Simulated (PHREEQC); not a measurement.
**Arsenic or selenium liquor: speciation**

Make-up at 25 °C: 0.7 mmol/kgw NaAsO2 and 2.3 mmol/kgw NaOH. Closed to the air; pH follows from the charge balance.

All values are PHREEQC results (ion-association model, wateq4f.dat), not measurements.

Each row changes one thing in this solution. This is a speciation only: nothing precipitates in the calculation.

```csv
case,pH,ionic strength (mol/kgw)
as made,11.34,0.00300
NaOH left out,9.95,0.000700
NaAsO2 left out,11.34,0.00230
0.00042 mol/kgw Na2SO4 added,11.33,0.00425
diluted 5-fold with water,10.65,0.000600
NaOH from 0.0023 to 0.0115 mol/kgw,12.01,0.0122
NaOH from 0.0023 to 0.00207 mol/kgw,11.29,0.00277
diluted 100-fold with water,9.40,3.00e-5
NaOH replaced by Na3PO4 at the same molality,11.26,0.0104
```
